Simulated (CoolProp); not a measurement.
A single-stage vapour-compression cycle with isopentane: evaporating at 251.15 K (dew point), condensing at 297.15 K (bubble point), superheat 5 K, subcooling 8 K, compressor efficiency 0.75, no pressure losses. Each further row changes one setting.

Computed with CoolProp (reference Helmholtz-energy equation of state, Lemmon 2006). It is a short technical equation, of lower accuracy than the large ones.

```
case                              cooling COP  pressure ratio  discharge temperature (K)  refrigerating effect (kJ/kg)  volumetric capacity (kJ/m³)
--------------------------------  -----------  --------------  -------------------------  ----------------------------  ---------------------------
as stated                                3.67            7.33                      310.8                           305                          126
evaporating temperature 256.15 K         4.28             [?]                        [?]                           [?]                          164
condensing temperature 292.15 K          4.20            6.11                      305.8                           316                          130
subcooling 13 K                           [?]            7.33                      310.8                           316                          130
superheat 15 K                           3.70            7.33                        [?]                           319                          127
compressor efficiency 0.65               3.18            7.33                      318.1                           305                          126
```

Problem. Complete the blanks.

Solution. 
- evaporating temperature 256.15 K, pressure ratio: 5.67
- evaporating temperature 256.15 K, discharge temperature (K): 309.0
- evaporating temperature 256.15 K, refrigerating effect (kJ/kg): 312
- subcooling 13 K, cooling COP: 3.80
- superheat 15 K, discharge temperature (K): 321.1
